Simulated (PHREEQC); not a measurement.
Solution (20 °C): 99 mmol/kgw NH4HF2, 0.35 mmol/kgw (NH4)2SiF6, 60 mmol/kgw H3PO4 and 0.11 mmol/kgw H2SO4. It is in equilibrium with CO2 at log p = -2 (atm). Otherwise closed; pH follows from the charge balance.

Equilibrium calculation in PHREEQC: ion-association model, wateq4f.dat.

```yaml
pH: 2.67
ionic_strength: 0.103 mol/kgw
activity_of_water: 0.994
total_alkalinity: -161 meq/kg
```

```json
[
 {"species": "NH4+", "molality": "0.0997", "activity": "0.0779", "log γ": "-0.107"},
 {"species": "HF", "molality": "0.0858", "activity": "0.0879", "log γ": "0.010"},
 {"species": "H2PO4-", "molality": "0.0489", "activity": "0.0386", "log γ": "-0.103"},
 {"species": "F-", "molality": "0.0396", "activity": "0.0302", "log γ": "-0.119"},
 {"species": "H2F2", "molality": "0.0235", "activity": "0.0240", "log γ": "0.010"},
 {"species": "HF2-", "molality": "0.0128", "activity": "0.00975", "log γ": "-0.119"},
 {"species": "H3PO4", "molality": "0.0111", "activity": "0.0113", "log γ": "0.010"},
 {"species": "H+", "molality": "0.00257", "activity": "0.00212", "log γ": "-0.083"}
]
```

No solid was allowed to form. wateq4f.dat counts part of the HF as a dimer, H2F2, which phreeqc.dat doesn't know; its constant is uncertain. H3PO4, which wateq4f.dat lacks, is added to it with the constant of phreeqc.dat. SiF6-2 is the database's only silicon fluoride.
